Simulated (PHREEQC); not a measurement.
Part of a PHREEQC output (ion-association model, wateq4f.dat) (species under 1e-09 mol/kgw left out):

```
Initial solution 1.

-----------------------------Solution composition------------------------------

	Elements           Molality       Moles

	Cu(2)             3.700e-02   3.700e-02
	N(5)              7.400e-02   7.400e-02
	Na                9.200e-03   9.200e-03
	S(6)              2.360e-02   2.360e-02

----------------------------Description of solution----------------------------

                                       pH  =   1.740      Charge balance
                                       pe  =   4.000
                        Activity of water  =   0.997
                 Ionic strength (mol/kgw)  =   1.356e-01
                       Mass of water (kg)  =   1.000e+00
                 Total alkalinity (eq/kg)  =  -3.800e-02
                       Temperature (°C)  =  85.00
                  Electrical balance (eq)  =   4.078e-11
 Percent error, 100*(Cat-|An|)/(Cat+|An|)  =   0.00
                               Iterations  =   8
                                  Total H  = 1.110504e+02
                                  Total O  = 5.582262e+01

----------------------------Distribution of species----------------------------

                                               Log       Log       Log    mole V
   Species          Molality    Activity  Molality  Activity     Gamma  cm³/mol

   H+              2.291e-02   1.819e-02    -1.640    -1.740    -0.100      0.00
   H2O             5.551e+01   9.972e-01     1.744    -0.001     0.000     18.60
Cu(2)         3.700e-02
   Cu+2            3.303e-02   1.077e-02    -1.481    -1.968    -0.487     (0)
   CuSO4           3.966e-03   4.092e-03    -2.402    -2.388     0.014     (0)
   CuOH+           8.189e-09   5.906e-09    -8.087    -8.229    -0.142     (0)
   Cu2(OH)2+2      7.338e-09   2.175e-09    -8.134    -8.663    -0.528     (0)
N(5)          7.400e-02
   NO3-            7.400e-02   5.181e-02    -1.131    -1.286    -0.155     (0)
Na            9.200e-03
   Na+             9.118e-03   6.732e-03    -2.040    -2.172    -0.132     (0)
   NaSO4-          8.177e-05   6.102e-05    -4.087    -4.215    -0.127     (0)
S(6)          2.360e-02
   HSO4-           1.509e-02   1.103e-02    -1.821    -1.958    -0.136     (0)
   SO4-2           4.460e-03   1.318e-03    -2.351    -2.880    -0.530     (0)
   CuSO4           3.966e-03   4.092e-03    -2.402    -2.388     0.014     (0)
   NaSO4-          8.177e-05   6.102e-05    -4.087    -4.215    -0.127     (0)

------------------------------Saturation indices-------------------------------

  Phase               SI** log IAP   log K(358 K,   1 atm)

  Antlerite       -10.12     -1.83    8.29  Cu3(OH)4SO4
  Brochantite     -15.66     -0.32   15.34  Cu4(OH)6SO4
  Chalcanthite     -2.39     -4.85   -2.46  CuSO4:5H2O
  Cu(OH)2          -5.26      1.51    6.77  Cu(OH)2
  Cu2(OH)3NO3      -7.11     -0.00    7.11  Cu2(OH)3NO3
  CuOCuSO4        -10.50     -3.34    7.16  CuO:CuSO4
  CuSO4            -5.63     -4.85    0.78  CuSO4
  H2(g)           -11.48    -14.85   -3.37  H2
  H2O(g)           -0.22     -0.00    0.22  H2O
  Langite         -12.24     -0.32   11.93  Cu4(OH)6SO4:H2O
  Mirabilite       -8.45     -7.24    1.22  Na2SO4:10H2O
  O2(g)           -43.46    -46.57   -3.11  O2
  Tenorite         -4.24      1.51    5.75  CuO
  Thenardite       -6.97     -7.22   -0.25  Na2SO4

**For a gas, SI = log10(fugacity). Fugacity = pressure * phi / 1 atm.
  For ideal gases, phi = 1.
```

Q: What share of the S does its main species hold, and what mean charge does dissolved S carry?

A: HSO4- holds 64 % of the S; over all its species the charge per S is -1.02.

No solid was allowed to form. Species that the database lacks are ignored. At this temperature some constants are extrapolated from 25 °C, and those without enthalpy data are left unchanged. Rows of some solids may be left out of the saturation table. The pe isn't typed and stays at its default of 4, so the indices of metals, sulfur and redox gases mean little. Solids whose constants lack an enthalpy keep their 25 °C log K in the table.
